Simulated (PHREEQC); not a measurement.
Part of a PHREEQC output (ion-association model, phreeqc.dat) (species under 1e-09 mol/kgw left out):

```
Initial solution 1.

-----------------------------Solution composition------------------------------

	Elements           Molality       Moles

	F                 9.300e-02   9.300e-02
	Na                1.700e-02   1.700e-02
	S(6)              4.100e-02   4.100e-02

----------------------------Description of solution----------------------------

                                       pH  =   1.453      Charge balance
                                       pe  =   4.000
    Specific Conductance (µS/cm,  25°C)  = 16137
                        Density (g/cm³)  =   1.00089
                               Volume (L)  =   1.00536
                        Activity of water  =   0.997
                 Ionic strength (mol/kgw)  =   7.320e-02
                       Mass of water (kg)  =   1.000e+00
                 Total alkalinity (eq/kg)  =  -1.580e-01
                       Temperature (°C)  =  25.00
                  Electrical balance (eq)  =  -9.843e-11
 Percent error, 100*(Cat-|An|)/(Cat+|An|)  =  -0.00
                               Iterations  =   8
                                  Total H  = 1.111704e+02
                                  Total O  = 5.567022e+01

----------------------------Distribution of species----------------------------

                                               Log       Log       Log    mole V
   Species          Molality    Activity  Molality  Activity     Gamma  cm³/mol

   H+              4.208e-02   3.527e-02    -1.376    -1.453    -0.077      0.00
   H2O             5.551e+01   9.967e-01     1.744    -0.001     0.000     18.07
F             9.300e-02
   HF              8.930e-02   9.082e-02    -1.049    -1.042     0.007     12.50
   F-              2.188e-03   1.717e-03    -2.660    -2.765    -0.105     -1.09
   HF2-            7.488e-04   5.983e-04    -3.126    -3.223    -0.097     22.29
   NaF             1.287e-05   1.308e-05    -4.891    -4.883     0.007      7.26
Na            1.700e-02
   Na+             1.649e-02   1.324e-02    -1.783    -1.878    -0.095     -1.15
   NaSO4-          4.960e-04   4.002e-04    -3.305    -3.398    -0.093     15.88
   NaF             1.287e-05   1.308e-05    -4.891    -4.883     0.007      7.26
S(6)          4.100e-02
   HSO4-           2.587e-02   2.067e-02    -1.587    -1.685    -0.097     40.50
   SO4-2           1.463e-02   6.029e-03    -1.835    -2.220    -0.385     15.41
   NaSO4-          4.960e-04   4.002e-04    -3.305    -3.398    -0.093     15.88

------------------------------Saturation indices-------------------------------

  Phase               SI** log IAP   log K(298 K,   1 atm)

  H2(g)           -10.95    -14.06   -3.10  H2
  H2O(g)           -1.50     -0.00    1.50  H2O
  O2(g)           -61.38    -64.27   -2.89  O2

**For a gas, SI = log10(fugacity). Fugacity = pressure * phi / 1 atm.
  For ideal gases, phi = 1.
```

What share of the S does its main species hold, and what mean charge does dissolved S carry?

HSO4- holds 63 % of the S; over all its species the charge per S is -1.36.

Precipitation was switched off in this run. Complexes and solids missing from the database can't appear. Rows of some solids may be left out of the saturation table. The pe isn't typed and stays at its default of 4, so the indices of metals, sulfur and redox gases mean little.
